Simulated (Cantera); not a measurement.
Adiabatic ignition

An adiabatic, constant-pressure homogeneous reactor starts with 2.95 % C3H8, 14.9 % O2, 82.1 % N2, equivalence ratio 0.99, at 1275 K and 1.78 atm.

Cantera simulation using GRI-Mech 3.0 (53 species, 325 reactions); the numbers are that mechanism's predictions, not measurements. GRI-Mech 3.0 was tuned for natural gas; its chemistry of propane as a main component is partial and can be far from experiment.

```json
[
 {"t (s)": "1.00e-5", "T (K)": "1275", "x C3H8": "0.0295", "x O2": "0.149", "x C2H": "<1e-12", "x H2O2": "1.19e-7", "x CH2CO": "1.74e-10", "x HO2": "6.64e-6", "x C2H4": "1.50e-5"},
 {"t (s)": "2.33e-5", "T (K)": "1275", "x C3H8": "0.0295", "x O2": "0.149", "x C2H": "<1e-12", "x H2O2": "6.99e-7", "x CH2CO": "2.74e-9", "x HO2": "1.46e-5", "x C2H4": "4.60e-5"},
 {"t (s)": "5.43e-5", "T (K)": "1274", "x C3H8": "0.0294", "x O2": "0.149", "x C2H": "<1e-12", "x H2O2": "2.47e-6", "x CH2CO": "5.53e-8", "x HO2": "1.85e-5", "x C2H4": "0.000167"},
 {"t (s)": "0.000127", "T (K)": "1274", "x C3H8": "0.0290", "x O2": "0.149", "x C2H": "<1e-12", "x H2O2": "3.23e-6", "x CH2CO": "7.08e-7", "x HO2": "1.42e-5", "x C2H4": "0.000545"},
 {"t (s)": "0.000295", "T (K)": "1275", "x C3H8": "0.0280", "x O2": "0.148", "x C2H": "<1e-12", "x H2O2": "3.79e-6", "x CH2CO": "5.44e-6", "x HO2": "1.66e-5", "x C2H4": "0.00147"},
 {"t (s)": "0.000688", "T (K)": "1277", "x C3H8": "0.0254", "x O2": "0.147", "x C2H": "<1e-12", "x H2O2": "6.95e-6", "x CH2CO": "4.28e-5", "x HO2": "2.62e-5", "x C2H4": "0.00404"},
 {"t (s)": "0.00160", "T (K)": "2403", "x C3H8": "<1e-12", "x O2": "0.0169", "x C2H": "<1e-12", "x H2O2": "1.22e-7", "x CH2CO": "<1e-12", "x HO2": "3.01e-6", "x C2H4": "<1e-12"},
 {"t (s)": "0.00374", "T (K)": "2535", "x C3H8": "<1e-12", "x O2": "0.0113", "x C2H": "<1e-12", "x H2O2": "1.12e-7", "x CH2CO": "<1e-12", "x HO2": "2.05e-6", "x C2H4": "<1e-12"},
 {"t (s)": "0.00872", "T (K)": "2530", "x C3H8": "<1e-12", "x O2": "0.0105", "x C2H": "<1e-12", "x H2O2": "1.07e-7", "x CH2CO": "<1e-12", "x HO2": "1.92e-6", "x C2H4": "<1e-12"},
 {"t (s)": "0.0203", "T (K)": "2527", "x C3H8": "<1e-12", "x O2": "0.00993", "x C2H": "<1e-12", "x H2O2": "1.03e-7", "x CH2CO": "<1e-12", "x HO2": "1.83e-6", "x C2H4": "<1e-12"},
 {"t (s)": "0.0474", "T (K)": "2526", "x C3H8": "<1e-12", "x O2": "0.00986", "x C2H": "<1e-12", "x H2O2": "1.03e-7", "x CH2CO": "<1e-12", "x HO2": "1.82e-6", "x C2H4": "<1e-12"},
 {"t (s)": "0.110", "T (K)": "2526", "x C3H8": "<1e-12", "x O2": "0.00986", "x C2H": "<1e-12", "x H2O2": "1.03e-7", "x CH2CO": "<1e-12", "x HO2": "1.82e-6", "x C2H4": "<1e-12"},
 {"t (s)": "0.257", "T (K)": "2526", "x C3H8": "<1e-12", "x O2": "0.00986", "x C2H": "<1e-12", "x H2O2": "1.03e-7", "x CH2CO": "<1e-12", "x HO2": "1.82e-6", "x C2H4": "<1e-12"},
 {"t (s)": "0.600", "T (K)": "2526", "x C3H8": "<1e-12", "x O2": "0.00986", "x C2H": "<1e-12", "x H2O2": "1.03e-7", "x CH2CO": "<1e-12", "x HO2": "1.82e-6", "x C2H4": "<1e-12"}
]
```
x: mole fraction; the columns are a selection and need not sum to one.

```yaml
time_of_steepest_temperature_rise: 1.44 ms
temperature at 0.600 s: 2526 K
equilibrium_temperature: 2526 K
x(C3H8) at 0.600 s: <1e-12 (gas-phase equilibrium <1e-12)
x(O2) at 0.600 s: 0.00986 (gas-phase equilibrium 0.00986)
x(C2H) at 0.600 s: <1e-12 (gas-phase equilibrium <1e-12)
```
